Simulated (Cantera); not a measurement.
Cantera with NASA thermochemical tables; ideal gases at 1 bar, condensed phases pure. Values are per mole of reaction as written; species without (g) are pure solids or liquids, kept so even where they would boil at 1 bar.

BF₃(g) + BN ⇌ 2 B + NF₃(g), with ΔH° = 1254.9 kJ and ΔS° = 3.4 J/K at 300 K.

**Question.** How far is the shortcut ΔG° ≈ ΔH°(300 K) − T·ΔS°(300 K) from the full temperature-dependent value at 725, 750, 775, 800, 825, 850, 875, 900, 925, 950, 975 K?

**Answer.** 
```csv
T (K),shortcut (kJ),full (kJ),difference (kJ),difference in log10 K
725,1252.4,1250.4,2.0,-0.15
750,1252.3,1250.1,2.3,-0.16
775,1252.3,1249.8,2.5,-0.17
800,1252.2,1249.4,2.7,-0.18
825,1252.1,1249.1,3.0,-0.19
850,1252.0,1248.8,3.3,-0.20
875,1251.9,1248.4,3.5,-0.21
900,1251.8,1248.0,3.8,-0.22
925,1251.8,1247.7,4.1,-0.23
950,1251.7,1247.3,4.4,-0.24
975,1251.6,1246.9,4.7,-0.25
```
The shortcut ignores the heat-capacity change of the reaction.
